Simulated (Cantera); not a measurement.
A Cantera script and what it prints.

```python
import numpy as np
import cantera as ct

gas_names = """
    H2O2 H2 NO
""".split()
cond_names = """
    V2O3(s) V2O3(L) V2O5(s) V2O5(L) V(cr) V(L) VO(s) VO(L) VN(s)
""".split()


def load(file, names, dense=False):
    # The tables refer to 1 bar. Condensed volumes are neglected.
    table = {s.name: s for s in ct.Species.list_from_file(file)}
    out = []
    for n in names:
        d = dict(table[n].input_data)
        d["thermo"] = dict(d["thermo"], **{"reference-pressure": 1e5})
        if dense:
            d["equation-of-state"] = {"model": "constant-volume", "density": "1e6 g/cm^3"}
        out.append(ct.Species.from_dict(d))
    return out


species = {s.name: s for s in load("nasa_gas.yaml", gas_names) + load("nasa_condensed.yaml", cond_names)}
# Each term lists the table entries of one substance; the one whose range holds T is used.
reactions = {
    'V2O3 + H2O2(g) = V2O5 + H2(g)':
        [(-1, ['V2O3(s)', 'V2O3(L)']), (-1, ['H2O2']), (1, ['V2O5(s)', 'V2O5(L)']), (1, ['H2'])],
    '2 V + NO(g) = VO + VN':
        [(-2, ['V(cr)', 'V(L)']), (-1, ['NO']), (1, ['VO(s)', 'VO(L)']), (1, ['VN(s)'])],
}


def pick(names, T):
    return next(species[n] for n in names if species[n].thermo.min_temp <= T <= species[n].thermo.max_temp)


results = []
for label, terms in reactions.items():
    print(label)
    print("     T/K   dH/kJ  dS/(J/K)   dG/kJ   log10 K")
    for T in [300, 1875, 1900, 1925, 1950, 1975, 2000]:
        used = [(nu, pick(names, T)) for nu, names in terms]
        dH = sum(nu * s.thermo.h(T) for nu, s in used) / 1e6
        dS = sum(nu * s.thermo.s(T) for nu, s in used) / 1e3
        dG = dH - T * dS / 1e3
        logK = -dG * 1e6 / (ct.gas_constant * T * np.log(10))
        results.append((label, T, dH, dS, dG, logK, [s.name for _, s in used]))
        print(f"{T:8g} {dH:8.1f} {dS:8.1f} {dG:8.1f} {logK:8.2f}")
```

It prints:

```
V2O3 + H2O2(g) = V2O5 + H2(g)
     T/K   dH/kJ  dS/(J/K)   dG/kJ   log10 K
     300   -195.5    -71.4   -174.1    30.31
    1875   -116.6     19.7   -153.5     4.28
    1900   -116.9     19.5   -154.0     4.23
    1925   -117.3     19.3   -154.5     4.19
    1950   -117.7     19.1   -155.0     4.15
    1975   -118.1     18.9   -155.5     4.11
    2000   -118.6     18.7   -155.9     4.07
2 V + NO(g) = VO + VN
     T/K   dH/kJ  dS/(J/K)   dG/kJ   log10 K
     300   -740.2   -192.2   -682.5   118.83
    1875   -710.6   -162.2   -406.5    11.33
    1900   -710.1   -161.9   -402.5    11.07
    1925   -709.5   -161.6   -398.5    10.81
    1950   -709.0   -161.3   -394.4    10.57
    1975   -708.4   -161.0   -390.4    10.32
    2000   -707.9   -160.8   -386.4    10.09
```

Cantera with NASA thermochemical tables; ideal gases at 1 bar, condensed phases pure. VN, VO: taken at fixed stoichiometry. Condensed species are held in their standard states even where they would react or evaporate.
